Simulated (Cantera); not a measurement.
Input: 1 mol Si, 0.014 mol CO2, 700 mol N2, a varied amount of H2O, equilibrated at 10000 Pa.

These are equilibrium values from Cantera (NASA tables, ideal gas, pure condensed phases), not measurements of a reactor. Candidate condensed phases: C, C6H6, C7H8, C8H18, H2O, Si, SiC, SiO2, Si2N2O, Si3N4; 151 gas species. N2 is the only nitrogen source here; it is nearly inert below about 1500 K, so the nitride shown seldom forms there in practice. Mutual solubility and eutectic melting of coexisting phases are not modelled. The tables hold silica as quartz up to 1696 K and as liquid above; real silica turns to tridymite and cristobalite and melts near 1996 K. Kinetics and transport are ignored.

Stable condensed phases, one row left out:

```
T in K \ n(H2O) in mol
         0.27 0.54 0.82  1.1  1.4  1.6  1.9  2.2  2.5  2.7    3  3.3  3.6
   1823     A    A    A    B    B    B    B    B    B    B    B    B    B
   1723     C    C    D    B    B    B    B    B    B    B    B    B    B
   1623     C    D    D    E    B    B    B    B    B    B    B    B    B
   1423     C    E    E    E    E    E    E    B    B    B    B    B    B
   1323     F    E    E    E    E    E    E    B    B    B    B    B    B
   1223     F    E    E    E    E    E    E    B    B    B    B    B    B
   1123     F    E    E    E    E    E    E    B    B    B    B    B    B
   1023     F    E    E    E    E    E    E    B    B    B    B    B    B
```

A: Si3N4; B: SiO2; C: Si2N2O + Si3N4; D: Si2N2O; E: SiO2 + Si2N2O; F: C + Si2N2O + Si3N4.

Task: Give the row for 1523 K.

Result: 0.27: Si2N2O + Si3N4; 0.54: SiO2 + Si2N2O; 0.82: SiO2 + Si2N2O; 1.1: SiO2 + Si2N2O; 1.4: SiO2 + Si2N2O; 1.6: SiO2 + Si2N2O; 1.9: SiO2 + Si2N2O; 2.2: SiO2; 2.5: SiO2; 2.7: SiO2; 3: SiO2; 3.3: SiO2; 3.6: SiO2.
